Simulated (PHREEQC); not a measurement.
PHREEQC input (ion-association model, wateq4f.dat):

```
SOLUTION 1
  temp 25
  units mol/kgw
  pH 7 charge
  Cl 0.022
  Ca 0.011
END
SELECTED_OUTPUT 1
  -reset false
  -pH true
  -pe true
  -ionic_strength true
  -water true
  -totals Ca Cl F I Na Pb
  -molalities H+ Ca+2 Cl- F- I- Na+ Pb+2 CaOH+ O2 OH-
    CaF+ HF HF2- PbCl+ PbCl2 PbCl3- PbCl4-2 PbF+ PbF2 PbF3-
    PbF4-2 PbOH+ Pb(OH)2 Pb(OH)3- Pb2OH+3 Pb3(OH)4+2 PbI+ PbI2 Pb(OH)4-2 H2F2
    NaF
  -equilibrium_phases Matlockite Fluorite PbF2 Portlandite Litharge Cotunnite Laurionite PbI2 Halite
PRINT
  -reset false
USE solution 1
REACTION 1
  NaI 1
  0 0.0208 0.0417 0.0625 0.0833 0.104 0.125 0.146 0.167 0.188 0.208 0.229 0.25 moles
EQUILIBRIUM_PHASES 1
  Matlockite 0 0.5
  Fluorite 0 0
  PbF2 0 0
  Portlandite 0 0
  Litharge 0 0
  Cotunnite 0 0
  Laurionite 0 0
  PbI2 0 0
  Halite 0 0
  O2(g) -0.68 10
END
```

Selected output (columns that matter, 10 of 13 rows; NaI added (mol) added in front):

```
NaI added (mol)	pH	mu	Ca	Cl	F	I	Na	Pb	m_H+	m_Ca+2	m_Cl-	Matlockite	Fluorite	PbI2
0	5.6283	0.033846	0.010619	0.022847	8.5006e-05	0	0	0.00084732	2.7071e-06	0.010615	0.022574	0.49915	0.00038116	0
0.0208	5.7253	0.044948	0.0075287	0.029048	0.00010583	0.0082578	0.0208	0.00077723	2.1938e-06	0.0075256	0.028819	0.49295	0.0034713	0.0062711
0.0625	6.1601	0.064393	0.00051968	0.043389	0.00042795	0.020135	0.0625	0.00020628	8.1998e-07	0.00051887	0.043328	0.47861	0.01048	0.021182
0.0833	6.5133	0.083554	5.5243e-05	0.04529	0.0014009	0.0369	0.0833	9.0437e-05	3.683e-07	5.4984e-05	0.045271	0.47671	0.010945	0.0232
0.104	6.7619	0.10401	1.3858e-05	0.046942	0.0029695	0.054234	0.104	5.8737e-05	2.1001e-07	1.373e-05	0.046932	0.47506	0.010986	0.024883
0.146	7.0743	0.14573	2.7886e-06	0.051301	0.0073067	0.087474	0.146	3.822e-05	1.0404e-07	2.7328e-06	0.051297	0.4707	0.010997	0.029263
0.167	7.1784	0.16656	1.6591e-06	0.053867	0.0098703	0.10333	0.167	3.3732e-05	8.2396e-08	1.6165e-06	0.053864	0.46813	0.010998	0.031833
0.188	7.2623	0.18737	1.0928e-06	0.056618	0.01262	0.11883	0.188	3.0637e-05	6.8314e-08	1.0586e-06	0.056615	0.46538	0.010999	0.034587
0.229	7.3875	0.22792	5.8351e-07	0.062396	0.018397	0.14826	0.229	2.6667e-05	5.1704e-08	5.5894e-07	0.062394	0.4596	0.010999	0.040369
0.25	7.4378	0.24864	4.5153e-07	0.065519	0.02152	0.16301	0.25	2.524e-05	4.6235e-08	4.3007e-07	0.065518	0.45648	0.011	0.043494
```
